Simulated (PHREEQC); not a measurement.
0.22 mol of Pyrite (FeS2) reacts with 1 kg of water at 25 °C by the database's rate law, with log area 1.6 (m² per mol), exponents 0.67, 0.5 (O2) and -0.11 (H+). O2 is buffered at 0.21 atm. CO2 from the air is kept out. No other solid was allowed to form.

Computed with PHREEQC (ion-association model, phreeqc.dat).

Predict pH at time (s) = 1690000, 3380000, 6750000.


```json
[
 {"time (s)": "1690000", "pH": "2.57"},
 {"time (s)": "3380000", "pH": "2.36"},
 {"time (s)": "6750000", "pH": "2.16"}
]
```

Complexes and solids missing from the database can't appear.
